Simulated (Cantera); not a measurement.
Source: NASA polynomial tables (part measured, part estimated), evaluated in Cantera. Values are per mole of reaction as written; species without (g) are pure solids or liquids, kept so even where they would boil at 1 bar. TiO: taken at fixed stoichiometry.

O3(g) + 12 TiCl3(g) = 3 TiO + 9 TiCl4(g)

```
T (K)  ΔH° (kJ)  ΔS° (J/K)  ΔG° (kJ)  log10 K
-----  --------  ---------  --------  -------
350     -2163.1     -732.6   -1906.7   284.56
375     -2161.7     -728.7   -1888.5   263.04
400         ___        ___       ___      ___
425         ___        ___       ___      ___
450     -2157.9     -719.5   -1834.2   212.90
475     -2156.8     -717.0   -1816.2   199.72
500     -2155.7     -714.8   -1798.3   187.87
525     -2154.6     -712.7   -1780.5   177.14
```

Problem. Complete the blanks.

Solution. 
- 400, ΔH° (kJ): -2160.4
- 400, ΔS° (J/K): -725.3
- 400, ΔG° (kJ): -1870.3
- 400, log10 K: 244.23
- 425, ΔH° (kJ): -2159.1
- 425, ΔS° (J/K): -722.2
- 425, ΔG° (kJ): -1852.2
- 425, log10 K: 227.64
